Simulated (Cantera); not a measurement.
Input (Python, Cantera) and output of one run.

```python
import numpy as np
import cantera as ct

gas_names = """
    AL ALH ALN ALO ALOH ALO2 ALO2H AL2 AL2O AL2O2 H HALO HNO HNO2 HNO3 HO2 H2 H2O H2O2 N NH NH2 NH3
    NH2OH NO NO2 NO3 N2 N2H2 N2H4 N2O O OH O2 O3
""".split()
cond_names = """
    AL(cr) AL(L) ALN(s) AL2O3(a) AL2O3(L) H2O(s) H2O(L)
""".split()


# ... load() reads the species with a 1 bar reference pressure and builds the phases ...
atoms = {
    'AlN': {'AL': 1, 'N': 1},
    'H2O': {'H': 2, 'O': 1},
    'N2': {'N': 2},
}
top_T = {'ALN(s)': 2750}  # K; cautious upper limits of use, not melting points


# ... equilibrate(T, P, feed) seeds the gas with the atoms and calls Mixture.equilibrate('TP', solver="vcs", rtol=1e-11, max_steps=5000) ...
results = []
feed = {'AlN': 1, 'H2O': 0.11, 'N2': 1.8}  # mol
for P in [1, 3.6, 13, 46, 170, 600, 2200, 7700, 28000, 100000]:
    for T in [1375, 1425, 1475, 1525, 1575, 1625, 1675, 1725, 1775, 1825]:
        mix = equilibrate(T, P, feed)
        results.append((T, P, feed, dict(zip(mix.species_names, mix.species_moles))))

for T, P, feed, n in results:
    print(f"{T:7g} {P:10.4g}  " + (" + ".join(c for c in cond_names if n.get(c, 0) > 1e-12) or "gas only"))
```

Result:

```
   1375          1  ALN(s) + AL2O3(a)
   1425          1  ALN(s) + AL2O3(a)
   1475          1  ALN(s) + AL2O3(a)
   1525          1  ALN(s) + AL2O3(a)
   1575          1  ALN(s) + AL2O3(a)
   1625          1  ALN(s) + AL2O3(a)
   1675          1  gas only
   1725          1  gas only
   1775          1  gas only
   1825          1  gas only
   1375        3.6  ALN(s) + AL2O3(a)
   1425        3.6  ALN(s) + AL2O3(a)
   1475        3.6  ALN(s) + AL2O3(a)
   1525        3.6  ALN(s) + AL2O3(a)
   1575        3.6  ALN(s) + AL2O3(a)
   1625        3.6  ALN(s) + AL2O3(a)
   1675        3.6  ALN(s) + AL2O3(a)
   1725        3.6  gas only
   1775        3.6  gas only
   1825        3.6  gas only
   1375         13  ALN(s) + AL2O3(a)
   1425         13  ALN(s) + AL2O3(a)
   1475         13  ALN(s) + AL2O3(a)
   1525         13  ALN(s) + AL2O3(a)
   1575         13  ALN(s) + AL2O3(a)
   1625         13  ALN(s) + AL2O3(a)
   1675         13  ALN(s) + AL2O3(a)
   1725         13  ALN(s) + AL2O3(a)
   1775         13  ALN(s)
   1825         13  gas only
   1375         46  ALN(s) + AL2O3(a)
   1425         46  ALN(s) + AL2O3(a)
   1475         46  ALN(s) + AL2O3(a)
   1525         46  ALN(s) + AL2O3(a)
   1575         46  ALN(s) + AL2O3(a)
   1625         46  ALN(s) + AL2O3(a)
   1675         46  ALN(s) + AL2O3(a)
   1725         46  ALN(s) + AL2O3(a)
   1775         46  ALN(s) + AL2O3(a)
   1825         46  ALN(s) + AL2O3(a)
   1375        170  ALN(s) + AL2O3(a)
   1425        170  ALN(s) + AL2O3(a)
   1475        170  ALN(s) + AL2O3(a)
   1525        170  ALN(s) + AL2O3(a)
   1575        170  ALN(s) + AL2O3(a)
   1625        170  ALN(s) + AL2O3(a)
   1675        170  ALN(s) + AL2O3(a)
   1725        170  ALN(s) + AL2O3(a)
   1775        170  ALN(s) + AL2O3(a)
   1825        170  ALN(s) + AL2O3(a)
   1375        600  ALN(s) + AL2O3(a)
   1425        600  ALN(s) + AL2O3(a)
   1475        600  ALN(s) + AL2O3(a)
   1525        600  ALN(s) + AL2O3(a)
   1575        600  ALN(s) + AL2O3(a)
   1625        600  ALN(s) + AL2O3(a)
   1675        600  ALN(s) + AL2O3(a)
   1725        600  ALN(s) + AL2O3(a)
   1775        600  ALN(s) + AL2O3(a)
   1825        600  ALN(s) + AL2O3(a)
   1375       2200  ALN(s) + AL2O3(a)
   1425       2200  ALN(s) + AL2O3(a)
   1475       2200  ALN(s) + AL2O3(a)
   1525       2200  ALN(s) + AL2O3(a)
   1575       2200  ALN(s) + AL2O3(a)
   1625       2200  ALN(s) + AL2O3(a)
   1675       2200  ALN(s) + AL2O3(a)
   1725       2200  ALN(s) + AL2O3(a)
   1775       2200  ALN(s) + AL2O3(a)
   1825       2200  ALN(s) + AL2O3(a)
   1375       7700  ALN(s) + AL2O3(a)
   1425       7700  ALN(s) + AL2O3(a)
   1475       7700  ALN(s) + AL2O3(a)
   1525       7700  ALN(s) + AL2O3(a)
   1575       7700  ALN(s) + AL2O3(a)
   1625       7700  ALN(s) + AL2O3(a)
   1675       7700  ALN(s) + AL2O3(a)
   1725       7700  ALN(s) + AL2O3(a)
   1775       7700  ALN(s) + AL2O3(a)
   1825       7700  ALN(s) + AL2O3(a)
   1375    2.8e+04  ALN(s) + AL2O3(a)
   1425    2.8e+04  ALN(s) + AL2O3(a)
   1475    2.8e+04  ALN(s) + AL2O3(a)
   1525    2.8e+04  ALN(s) + AL2O3(a)
   1575    2.8e+04  ALN(s) + AL2O3(a)
   1625    2.8e+04  ALN(s) + AL2O3(a)
   1675    2.8e+04  ALN(s) + AL2O3(a)
   1725    2.8e+04  ALN(s) + AL2O3(a)
   1775    2.8e+04  ALN(s) + AL2O3(a)
   1825    2.8e+04  ALN(s) + AL2O3(a)
   1375      1e+05  ALN(s) + AL2O3(a)
   1425      1e+05  ALN(s) + AL2O3(a)
   1475      1e+05  ALN(s) + AL2O3(a)
   1525      1e+05  ALN(s) + AL2O3(a)
   1575      1e+05  ALN(s) + AL2O3(a)
   1625      1e+05  ALN(s) + AL2O3(a)
   1675      1e+05  ALN(s) + AL2O3(a)
   1725      1e+05  ALN(s) + AL2O3(a)
   1775      1e+05  ALN(s) + AL2O3(a)
   1825      1e+05  ALN(s) + AL2O3(a)
```

These are equilibrium values from Cantera (NASA tables, ideal gas, pure condensed phases), not measurements of a reactor. Mutual solubility and eutectic melting of coexisting phases are not modelled. Gases not in the tables: Al(OH)3.
